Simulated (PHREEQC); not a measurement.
PHREEQC input (ion-association model, phreeqc.dat):

```
SOLUTION 1
  temp 25
  units mmol/kgw
  pH 7 charge
  Cl 18
  S(6) 34
  Zn 34
END
```

Output:

```
Initial solution 1.

-----------------------------Solution composition------------------------------

	Elements           Molality       Moles

	Cl                1.800e-02   1.800e-02
	S(6)              3.400e-02   3.400e-02
	Zn                3.400e-02   3.400e-02

----------------------------Description of solution----------------------------

                                       pH  =   2.021      Charge balance
                                       pe  =   4.000
    Specific Conductance (µS/cm,  25°C)  = 8032
                        Density (g/cm³)  =   1.00269
                               Volume (L)  =   1.00345
                        Activity of water  =   0.999
                 Ionic strength (mol/kgw)  =   9.284e-02
                       Mass of water (kg)  =   1.000e+00
                 Total alkalinity (eq/kg)  =  -1.800e-02
                       Temperature (°C)  =  25.00
                  Electrical balance (eq)  =   2.367e-14
 Percent error, 100*(Cat-|An|)/(Cat+|An|)  =   0.00
                               Iterations  =  10
                                  Total H  = 1.110304e+02
                                  Total O  = 5.564222e+01

----------------------------Distribution of species----------------------------

                                               Log       Log       Log    mole V
   Species          Molality    Activity  Molality  Activity     Gamma  cm³/mol

   H+              1.151e-02   9.535e-03    -1.939    -2.021    -0.082      0.00
   OH-             1.382e-12   1.060e-12   -11.860   -11.975    -0.115     -3.75
   H2O             5.551e+01   9.986e-01     1.744    -0.001     0.000     18.07
Cl            1.800e-02
   Cl-             1.760e-02   1.358e-02    -1.755    -1.867    -0.112     18.33
   ZnCl+           3.956e-04   3.064e-04    -3.403    -3.514    -0.111    -14.05
   ZnCl2           4.266e-06   4.358e-06    -5.370    -5.361     0.009    102.03
   ZnCl3-          8.575e-08   6.642e-08    -7.067    -7.178    -0.111     16.52
   ZnCl4-2         1.174e-09   4.521e-10    -8.930    -9.345    -0.414    146.49
   ZnOHCl          3.864e-10   3.948e-10    -9.413    -9.404     0.009     (0)
H(0)          1.260e-15
   H2              6.300e-16   6.436e-16   -15.201   -15.191     0.009     28.61
O(0)          0.000e+00
   O2              0.000e+00   0.000e+00   -62.008   -61.998     0.009     30.40
S(6)          3.400e-02
   SO4-2           1.440e-02   5.499e-03    -1.842    -2.260    -0.418     15.54
   ZnSO4           1.058e-02   1.080e-02    -1.976    -1.966     0.009     21.71
   HSO4-           6.490e-03   5.097e-03    -2.188    -2.293    -0.105     40.53
   Zn(SO4)2-2      1.269e-03   4.829e-04    -2.897    -3.316    -0.420    -11.42
Zn            3.400e-02
   Zn+2            2.176e-02   8.381e-03    -1.662    -2.077    -0.414    -24.70
   ZnSO4           1.058e-02   1.080e-02    -1.976    -1.966     0.009     21.71
   Zn(SO4)2-2      1.269e-03   4.829e-04    -2.897    -3.316    -0.420    -11.42
   ZnCl+           3.956e-04   3.064e-04    -3.403    -3.514    -0.111    -14.05
   ZnCl2           4.266e-06   4.358e-06    -5.370    -5.361     0.009    102.03
   ZnCl3-          8.575e-08   6.642e-08    -7.067    -7.178    -0.111     16.52
   ZnOH+           1.225e-09   9.624e-10    -8.912    -9.017    -0.105     (0)
   ZnCl4-2         1.174e-09   4.521e-10    -8.930    -9.345    -0.414    146.49
   ZnOHCl          3.864e-10   3.948e-10    -9.413    -9.404     0.009     (0)
   Zn(OH)2         1.133e-15   1.157e-15   -14.946   -14.937     0.009     (0)
   Zn(OH)3-        4.880e-25   3.833e-25   -24.312   -24.416    -0.105     (0)
   Zn(OH)4-2       1.672e-35   6.362e-36   -34.777   -35.196    -0.420     (0)

------------------------------Saturation indices-------------------------------

  Phase               SI** log IAP   log K(298 K,   1 atm)

  H2(g)           -12.09    -15.19   -3.10  H2
  H2O(g)           -1.50     -0.00    1.50  H2O
  O2(g)           -59.11    -62.00   -2.89  O2
  Zn(OH)2(e)       -9.54      1.96   11.50  Zn(OH)2

**For a gas, SI = log10(fugacity). Fugacity = pressure * phi / 1 atm.
  For ideal gases, phi = 1.
```

Precipitation was switched off in this run. Rows of some solids may be left out of the saturation table. The pe isn't typed and stays at its default of 4, so the indices of metals, sulfur and redox gases mean little. The printed conductance leaves out ions that have no diffusion coefficient in the database.
